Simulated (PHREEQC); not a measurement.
Part of a PHREEQC output (ion-association model, wateq4f.dat) (species under 1e-09 mol/kgw left out):

```
Initial solution 1.

-----------------------------Solution composition------------------------------

	Elements           Molality       Moles

	C(4)              1.455e-03   1.455e-03  Equilibrium with CO2(g)
	K                 4.600e-03   4.600e-03
	P                 4.600e-03   4.600e-03

----------------------------Description of solution----------------------------

                                       pH  =   4.617      Charge balance
                                       pe  =   4.000
                        Activity of water  =   1.000
                 Ionic strength (mol/kgw)  =   4.644e-03
                       Mass of water (kg)  =   1.000e+00
                 Total alkalinity (eq/kg)  =   5.420e-18
                       Total CO2 (mol/kg)  =   1.455e-03
                       Temperature (°C)  =  70.00
                  Electrical balance (eq)  =  -1.194e-17
 Percent error, 100*(Cat-|An|)/(Cat+|An|)  =  -0.00
                               Iterations  =   9
                                  Total H  = 1.110217e+02
                                  Total O  = 5.552756e+01

----------------------------Distribution of species----------------------------

                                               Log       Log       Log    mole V
   Species          Molality    Activity  Molality  Activity     Gamma  cm³/mol

   H+              2.600e-05   2.418e-05    -4.585    -4.617    -0.032      0.00
   OH-             6.912e-09   6.374e-09    -8.160    -8.196    -0.035     (0)
   H2O             5.551e+01   9.998e-01     1.744    -0.000     0.000     18.43
C(4)          1.455e-03
   CO2             1.424e-03   1.425e-03    -2.847    -2.846     0.000     (0)
   HCO3-           3.131e-05   2.897e-05    -4.504    -4.538    -0.034     (0)
K             4.600e-03
   K+              4.600e-03   4.242e-03    -2.337    -2.372    -0.035     (0)
   KHPO4-          1.205e-07   1.115e-07    -6.919    -6.953    -0.034     (0)
P             4.600e-03
   H2PO4-          4.558e-03   4.216e-03    -2.341    -2.375    -0.034     (0)
   H3PO4           2.389e-05   2.392e-05    -4.622    -4.621     0.000     (0)
   HPO4-2          1.845e-05   1.348e-05    -4.734    -4.870    -0.136     (0)
   KHPO4-          1.205e-07   1.115e-07    -6.919    -6.953    -0.034     (0)

------------------------------Saturation indices-------------------------------

  Phase               SI** log IAP   log K(343 K,   1 atm)

  CO2(g)           -1.00     -2.85   -1.85  CO2
  H2(g)           -17.23    -20.55   -3.32  H2
  H2O(g)           -0.50     -0.00    0.50  H2O
  O2(g)           -35.57    -38.66   -3.09  O2

**For a gas, SI = log10(fugacity). Fugacity = pressure * phi / 1 atm.
  For ideal gases, phi = 1.
```

### Question
What share of the C does its main species hold, and what mean charge does dissolved C carry?

### Answer
CO2 holds 98 % of the C; over all its species the charge per C is -0.02.

Precipitation was switched off in this run. Complexes and solids missing from the database can't appear. H3PO4, which wateq4f.dat lacks, is added to it with the constant of phreeqc.dat. At this temperature some constants are extrapolated from 25 °C, and those without enthalpy data are left unchanged. Rows of some solids may be left out of the saturation table. The pe isn't typed and stays at its default of 4, so the indices of metals, sulfur and redox gases mean little. Solids whose constants lack an enthalpy keep their 25 °C log K in the table.
